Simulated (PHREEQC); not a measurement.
Predominance of Cu at 25 °C: total Cu 0.0001 mol/kgw, in an inert sodium salt; pH is set by adding NaOH or an inert acid, and the ionic strength runs from 0.010 to 0.44 mol/kgw over the map. No CO2 enters from the air. The second axis is log10 of total C(4) in mol/kgw; Cu is present as Cu(2), under 0.21 atm of O2. The run lets Tenorite, Malachite precipitate or redissolve, and no other solid.  Each point names the form that holds most of the Cu.

Computed with PHREEQC (ion-association model, wateq4f.dat).

Task: At log total C(4) = -3.33, how does the predominant form change with pH (grid from 1 to 9, step 0.67)?

Result: Cu+2 at pH 1 to 5.67; Malachite (solid) at pH 6.33; Tenorite (solid) at pH 7 to 9.

Task: At log total C(4) = -3.67, how does the predominant form change with pH (grid from 1 to 9, step 0.67)?

Result: Cu+2 at pH 1 to 5.67; Tenorite (solid) at pH 6.33 to 9.

Phases and species missing from the database can't appear, and slow reactions may keep a real system off this map.
